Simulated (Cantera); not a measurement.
What does this Cantera script print?

```python
import numpy as np
import cantera as ct

gas_names = """
    O2 N2
""".split()
cond_names = """
    V(cr) VN(s) VO(s) V2O3(s) V2O4(II) V2O5(L)
""".split()


# ... load() reads the species with a 1 bar reference pressure and builds the phases ...
species = {s.name: s for s in load("nasa_gas.yaml", gas_names) + load("nasa_condensed.yaml", cond_names)}
T = 1475
g = {n: (s.thermo.h(T) - T * s.thermo.s(T)) / (ct.gas_constant * T * np.log(10)) for n, s in species.items()}
valid = cond_names  # the entries whose range holds T


def stable(la, lb):
    # potentials (over RT ln 10) of the two non-metals from log10 p(O2) and log10 p(N2) in bar
    mu = {}
    mu["O"] = (g["O2"] + la) / 2
    mu["N"] = (g["N2"] + lb) / 2
    cost = {}
    for n in valid:
        c = species[n].composition
        cost[n] = (g[n] - sum(c.get(e, 0) * m for e, m in mu.items())) / c["V"]
    return min(cost, key=cost.get)


results = []
for lb in [0, -1.3, -2.6, -3.9, -5.2, -6.5, -7.8, -9.1, -10.4, -11.7, -13]:
    row = [stable(la, lb) for la in [-19, -18.2, -17.3, -16.5, -15.7, -14.9, -14, -13.2, -12.4, -11.6, -10.7, -9.9, -9.1, -8.3, -7.4, -6.6, -5.8, -5, -4.1, -3.3, -2.5, -1.7, -0.8, 0]]
    results.append(row)
    print(f"{lb:6.1f}  " + " ".join(f"{valid.index(n):x}" for n in row))
print("key: " + ", ".join(f"{i:x} {n}" for i, n in enumerate(valid)))
```

Result:

```
   0.0  1 1 1 1 1 3 3 3 3 3 3 3 3 3 3 4 4 4 4 4 4 4 5 5
  -1.3  1 1 1 3 3 3 3 3 3 3 3 3 3 3 3 4 4 4 4 4 4 4 5 5
  -2.6  1 1 2 3 3 3 3 3 3 3 3 3 3 3 3 4 4 4 4 4 4 4 5 5
  -3.9  2 2 2 3 3 3 3 3 3 3 3 3 3 3 3 4 4 4 4 4 4 4 5 5
  -5.2  2 2 2 3 3 3 3 3 3 3 3 3 3 3 3 4 4 4 4 4 4 4 5 5
  -6.5  2 2 2 3 3 3 3 3 3 3 3 3 3 3 3 4 4 4 4 4 4 4 5 5
  -7.8  2 2 2 3 3 3 3 3 3 3 3 3 3 3 3 4 4 4 4 4 4 4 5 5
  -9.1  2 2 2 3 3 3 3 3 3 3 3 3 3 3 3 4 4 4 4 4 4 4 5 5
 -10.4  2 2 2 3 3 3 3 3 3 3 3 3 3 3 3 4 4 4 4 4 4 4 5 5
 -11.7  2 2 2 3 3 3 3 3 3 3 3 3 3 3 3 4 4 4 4 4 4 4 5 5
 -13.0  2 2 2 3 3 3 3 3 3 3 3 3 3 3 3 4 4 4 4 4 4 4 5 5
key: 0 V(cr), 1 VN(s), 2 VO(s), 3 V2O3(s), 4 V2O4(II), 5 V2O5(L)
```

Standard-state values (1 bar) from the NASA 1993 polynomials, evaluated with Cantera. VN, VO: taken at fixed stoichiometry. Not in the tables: V3O5 to V6O13, V2N.
